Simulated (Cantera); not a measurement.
Input: 1 mol CHF₃, 0.0067 mol Si, 0.19 mol H₂, held at 975 °C and 0.230 bar.

Method: chemical equilibrium by Gibbs-energy minimisation in Cantera with the NASA 1993 tables (ideal gas, pure condensed phases). Candidate condensed phases: C, C₆H₆, C₇H₈, C₈H₁₈, Si, SiC; 113 gas species. Gases not in the tables: C₂F₆ and larger saturated fluorocarbons. Equilibrium is a limit: real reactors are often held back by kinetics, nucleation or transport.

Base state: HF 0.773, CF₄ 0.223, SiF₄ 0.00375 (mole fractions); condensed: C(graphite).

Q: What changes in the equilibrium state with this change: temperature from 975 °C to 1600 °C?

A: 
| species | before | after |
|---|---|---|
| HF | 0.773 | 0.771 |
| CF₄ | 0.223 | 0.220 |
| SiF₄ | 0.00375 | 0.00374 |
| CF₂ | 4.50e-7 | 0.00354 |
| F | 2.43e-8 | 0.000640 |
| CF₃ | 3.71e-7 | 0.000538 |
| C(graphite), mol | 0.602 | 0.599 |

Q: What changes in the equilibrium state with this change: H₂ from 0.19 to 19 mol?

A: 
| species | before | after |
|---|---|---|
| H₂ | 9.17e-9 | 0.856 |
| HF | 0.773 | 0.142 |
| CH₄ | <1e-9 | 0.00188 |
| CF₄ | 0.223 | <1e-9 |
| SiF₄ | 0.00375 | 0.000320 |
| C(graphite), mol | 0.602 | 0.961 |

Q: What changes in the equilibrium state with this change: temperature from 975 °C to 2025 °C?

A: 
| species | before | after |
|---|---|---|
| HF | 0.773 | 0.726 |
| CF₄ | 0.223 | 0.159 |
| CF₂ | 4.50e-7 | 0.0787 |
| F | 2.43e-8 | 0.0255 |
| SiF₄ | 0.00375 | 0.00353 |
| CF | <1e-9 | 0.000422 |
| CF₃ | 3.71e-7 | 0.00607 |
| C(graphite), mol | 0.602 | 0.536 |
